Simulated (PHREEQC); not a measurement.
Part of a PHREEQC output (ion-association model, wateq4f.dat) (species under 1e-09 mol/kgw left out):

```
Initial solution 1.

-----------------------------Solution composition------------------------------

	Elements           Molality       Moles

	F                 1.782e-02   1.782e-02
	N(-3)             8.700e-03   8.700e-03
	Si                7.000e-05   7.000e-05

----------------------------Description of solution----------------------------

                                       pH  =   3.173      Charge balance
                                       pe  =   4.000
                        Activity of water  =   1.000
                 Ionic strength (mol/kgw)  =   9.503e-03
                       Mass of water (kg)  =   1.000e+00
                 Total alkalinity (eq/kg)  =  -9.120e-03
                       Temperature (°C)  =  20.00
                  Electrical balance (eq)  =  -9.481e-17
 Percent error, 100*(Cat-|An|)/(Cat+|An|)  =  -0.00
                               Iterations  =  11
                                  Total H  = 1.110561e+02
                                  Total O  = 5.550622e+01

----------------------------Distribution of species----------------------------

                                               Log       Log       Log    mole V
   Species          Molality    Activity  Molality  Activity     Gamma  cm³/mol

   H+              7.333e-04   6.714e-04    -3.135    -3.173    -0.038      0.00
   H2O             5.551e+01   9.995e-01     1.744    -0.000     0.000     18.05
F             1.782e-02
   F-              9.043e-03   8.165e-03    -2.044    -2.088    -0.044     (0)
   HF              7.505e-03   7.521e-03    -2.125    -2.124     0.001     (0)
   HF2-            2.503e-04   2.260e-04    -3.602    -3.646    -0.044     (0)
   H2F2            1.758e-04   1.762e-04    -3.755    -3.754     0.001     (0)
   SiF6-2          7.000e-05   4.732e-05    -4.155    -4.325    -0.170     (0)
N(-3)         8.700e-03
   NH4+            8.700e-03   7.871e-03    -2.060    -2.104    -0.043     (0)
   NH3             4.664e-09   4.664e-09    -8.331    -8.331     0.000     (0)
Si            7.000e-05
   SiF6-2          7.000e-05   4.732e-05    -4.155    -4.325    -0.170     (0)

------------------------------Saturation indices-------------------------------

  Phase               SI** log IAP   log K(293 K,   1 atm)

  Chalcedony       -5.88     -9.49   -3.61  SiO2
  Cristobalite     -5.83     -9.49   -3.66  SiO2
  H2(g)           -14.35    -17.47   -3.13  H2
  H2O(g)           -1.64     -0.00    1.64  H2O
  NH3(g)          -10.20     -8.33    1.87  NH3
  O2(g)           -56.22    -59.07   -2.85  O2
  Quartz           -5.43     -9.49   -4.06  SiO2
  Silicagel        -6.41     -9.49   -3.07  SiO2
  SiO2(a)          -6.73     -9.49   -2.75  SiO2

**For a gas, SI = log10(fugacity). Fugacity = pressure * phi / 1 atm.
  For ideal gases, phi = 1.
```

Q: What share of the F does its main species hold, and what mean charge does dissolved F carry?

A: F- holds 51 % of the F; over all its species the charge per F is -0.53.

No solid was allowed to form. Species that the database lacks are ignored. SiF6-2 is the database's only silicon fluoride. Rows of some solids may be left out of the saturation table. The pe isn't typed and stays at its default of 4, so the indices of metals, sulfur and redox gases mean little.
